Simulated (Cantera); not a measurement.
A Cantera script and what it prints.

```python
import numpy as np
import cantera as ct

gas_names = """
    C CCL CCL2 CCL3 CCL4 CH CHCL CHCL3 CH2 CH2CL2 CH3 CH3CL CH4 C2 C2CL2 C2CL4 C2CL6 C2H C2HCL
    C2H2,acetylene C2H2,vinylidene C2H3,vinyl C2H4 C2H5 C2H6 C3 C3H3,propargyl C3H4,allene C3H4,propyne
    C3H4,cyclo- C3H5,allyl C3H6,propylene C3H6,cyclo- C3H7,n-propyl C3H7,i-propyl C3H8 C4 C4H2
    C4H4,1,3-cyclo- C4H6,butadiene C4H6,2-butyne C4H6,cyclo- C4H8,1-butene C4H8,cis2-buten
    C4H8,tr2-butene C4H8,isobutene C4H8,cyclo- C4H9,n-butyl C4H9,i-butyl C4H9,s-butyl C4H9,t-butyl
    C4H10,isobutane C4H10,n-butane C5 C5H6,1,3cyclo- C5H8,cyclo- C5H10,1-pentene C5H10,cyclo-
    C5H11,pentyl C5H11,t-pentyl C5H12,n-pentane C5H12,i-pentane CH3C(CH3)2CH3 C6H2 C6H5,phenyl C6H6
    C6H10,cyclo- C6H12,1-hexene C6H12,cyclo- C6H13,n-hexyl C7H7,benzyl C7H8 C7H14,1-heptene
    C7H15,n-heptyl C7H16,n-heptane C8H8,styrene C8H10,ethylbenz C8H16,1-octene C8H17,n-octyl
    C8H18,isooctane C8H18,n-octane C9H19,n-nonyl C10H8,naphthale C10H21,n-decyl C12H9,o-bipheny
    C12H10,bipheny CL CL2 H HCL H2 Si SiC SiC2 SiC4H12 SiCL SiCL2 SiCL3 SiCL4 SiH SiHCL3 SiH2 SiH2CL2
    SiH3 SiH3CL SiH4 Si2 Si2C Si3
""".split()
cond_names = """
    C(gr) C6H6(L) C7H8(L) C8H18(L),n-octa Si(cr) Si(L) SiC(b)
""".split()


def load(file, names, dense=False):
    # The tables refer to 1 bar. Condensed volumes are neglected.
    table = {s.name: s for s in ct.Species.list_from_file(file)}
    out = []
    for n in names:
        d = dict(table[n].input_data)
        d["thermo"] = dict(d["thermo"], **{"reference-pressure": 1e5})
        if dense:
            d["equation-of-state"] = {"model": "constant-volume", "density": "1e6 g/cm^3"}
        out.append(ct.Species.from_dict(d))
    return out


gas = ct.Solution(thermo="ideal-gas", species=load("nasa_gas.yaml", gas_names))
cond = {s.name: ct.Solution(thermo="fixed-stoichiometry", species=[s], name=s.name)
        for s in load("nasa_condensed.yaml", cond_names, dense=True)}
atoms = {
    'SiH2Cl2': {'Si': 1, 'H': 2, 'CL': 2},
    'C2H2': {'C': 2, 'H': 2},
    'H2': {'H': 2},
}
top_T = {'C(gr)': 4500, 'SiC(b)': 3050}  # K; cautious upper limits of use, not melting points


def equilibrate(T, P, feed):
    n = {}
    for name, mol in feed.items():
        for a, k in atoms[name].items():
            n[a] = n.get(a, 0.0) + k * mol
    gas.TPX = T, P, n
    mass = sum(n.values()) * gas.mean_molecular_weight
    gas.equilibrate("TP")
    valid = [c for c in cond.values() if c.min_temp <= T <= top_T.get(c.name, c.max_temp)]
    mix = ct.Mixture([(gas, mass / gas.mean_molecular_weight)] + [(c, 0.0) for c in valid])
    mix.T, mix.P = T, P
    mix.equilibrate("TP", solver="vcs", rtol=1e-11, max_steps=5000)
    return mix


results = []
feed = {'SiH2Cl2': 1, 'C2H2': 0.016, 'H2': 81}  # mol
T = 1100  # K
for P in [100, 240, 560, 1300, 3200, 7500, 18000, 42000, 100000]:
    mix = equilibrate(T, P, feed)
    results.append((T, P, feed, dict(zip(mix.species_names, mix.species_moles))))

top = {s: max(r[3][s] / sum(r[3][g] for g in gas_names) for r in results) for s in gas_names}
cols = sorted((s for s in top if top[s] > 0.001), key=lambda s: -top[s])[:8]
seen = [c for c in cond_names if any(r[3].get(c, 0) > 1e-12 for r in results)]
print("log10 of partial pressures in bar; condensed amounts in mol")
print(f"{'P/Pa':>10s}" + "".join(f"{s[:9]:>10s}" for s in cols + seen))
for T, P, feed, n in results:
    ng = sum(n[g] for g in gas_names)
    print(f"{P:10.4g}" + "".join(f"{np.log10(max(n[s] / ng * P / 1e5, 1e-99)):10.3f}" for s in cols)
          + "".join(f"{n.get(c, 0):10.4g}" for c in seen))
```

It prints:

```
log10 of partial pressures in bar; condensed amounts in mol
      P/Pa        H2       HCL    SiHCL3     SiCL4    Si(cr)    SiC(b)
       100    -3.010    -4.664    -7.481    -7.304    0.8749     0.032
       240    -2.630    -4.292    -6.744    -6.576    0.8666   0.03199
       560    -2.261    -3.938    -6.052    -5.898    0.8519   0.03199
      1300    -1.895    -3.598    -5.396    -5.266    0.8276   0.03197
      3200    -1.504    -3.248    -4.738    -4.651    0.7893   0.03192
      7500    -1.133    -2.932    -4.160    -4.127     0.743   0.03181
   1.8e+04    -0.752    -2.620    -3.606    -3.643    0.6889   0.03155
   4.2e+04    -0.383    -2.329    -3.102    -3.217    0.6339   0.03095
     1e+05    -0.006    -2.041    -2.614    -2.817    0.5777    0.0295
```

Cantera equilibrium calculation (NASA polynomials, part measured and part estimated; ideal gas, pure solids and liquids). Mutual solubility and eutectic melting of coexisting phases are not modelled. The tables' values for SiCl3 are old estimates; treat these amounts as uncertain.
